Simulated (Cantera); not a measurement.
# Cu2O + C + N2 + CO (carbothermic reduction)

Charge: 1 mol Cu2O, 6 mol C, 0.62 mol N2, 0.57 mol CO, held at 94.0 mbar.

Equilibrium computed with Cantera from the NASA thermochemical tables; the gas is ideal and each condensed phase is pure. Candidate condensed phases: C, Cu, CuO, Cu2O; 27 gas species. The numbers say what is thermodynamically allowed, not how fast it happens.

```csv
T (K),log p CO,log p Cu,log p N2,log p CO2,log p Cu2,log p CN,log p C2N2,log p C3,n C(graphite),n Cu(s),n Cu(l)
948,-1.23,-11.76,-1.55,-2.21,<-13,<-13,<-13,<-13,5.14,2.00,0
1048,-1.18,-10.01,-1.57,-3.01,<-13,<-13,<-13,<-13,5.02,2.00,0
1148,-1.17,-8.57,-1.57,-3.74,<-13,<-13,<-13,<-13,5.00,2.00,0
1248,-1.17,-7.36,-1.57,-4.35,-11.67,<-13,-12.23,<-13,5.00,2.00,0
1348,-1.17,-6.33,-1.57,-4.87,-10.22,-12.55,-11.26,<-13,5.00,2.00,0
1448,-1.17,-5.48,-1.57,-5.31,-9.04,-11.37,-10.43,<-13,5.00,0,2.00
1548,-1.17,-4.75,-1.57,-5.70,-8.02,-10.36,-9.70,<-13,5.00,0,2.00
1648,-1.17,-4.10,-1.58,-6.04,-7.13,-9.46,-9.06,<-13,5.00,0,2.00
1748,-1.17,-3.54,-1.58,-6.33,-6.35,-8.67,-8.49,<-13,5.00,0,1.99
1848,-1.18,-3.03,-1.58,-6.60,-5.66,-7.97,-7.99,-12.32,5.00,0,1.98
1948,-1.18,-2.58,-1.59,-6.85,-5.04,-7.34,-7.54,-11.13,5.00,0,1.94
2048,-1.20,-2.18,-1.61,-7.10,-4.49,-6.79,-7.16,-10.06,5.00,0,1.83
2148,-1.25,-1.81,-1.65,-7.38,-3.99,-6.29,-6.83,-9.09,5.00,0,1.56
2248,-1.36,-1.48,-1.77,-7.77,-3.54,-5.88,-6.61,-8.20,5.00,0,0.779
```
log p: log10 of the partial pressure in bar; n: condensed amount in mol.

From 948 K to 1348 K the condensed part is C(graphite) + Cu(s). From 1448 K to 2248 K the condensed part is C(graphite) + Cu(l).
